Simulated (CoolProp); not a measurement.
The fluid at 365.32 K and 0.273 MPa flows at 0.08 m/s in a round tube of 50 mm bore and 1.5 µm roughness, fully developed (64/Re and Nu = 3.66 if laminar; Colebrook and Gnielinski if turbulent). The same conditions are run with several fluids, on thermodynamics alone (safety and materials aside).

Values from CoolProp's reference Helmholtz-energy equation of state of each fluid (CHF3 (R23): Penoncello 2003; R11: Jacobsen 1992; propylene: Lemmon 2013; oxygen: Schmidt 1985; ethane: Bücker 2006).

| fluid | Reynolds number | Darcy friction factor | pressure drop (Pa/m) | heat-transfer coefficient (W/(m² K)) | mass flow (kg/h) |
|---|---|---|---|---|---|
| CHF3 (R23) | 1410 | 0.0453 | 0.0184 | 1.28 | 3.59 |
| R11 | 4170 | 0.0395 | 0.0328 | 3.07 | 7.34 |
| propylene | 1470 | 0.0437 | 0.0108 | 1.81 | 2.18 |
| oxygen | 477 | 0.134 | 0.0247 | 2.31 | 1.63 |
| ethane | 967 | 0.0662 | 0.0116 | 2.24 | 1.54 |

Above 300 K oxygen's equation is extrapolated.

Transport values come from each fluid's own correlations; those of R11, propylene are estimates that may be off by 10 % or more.
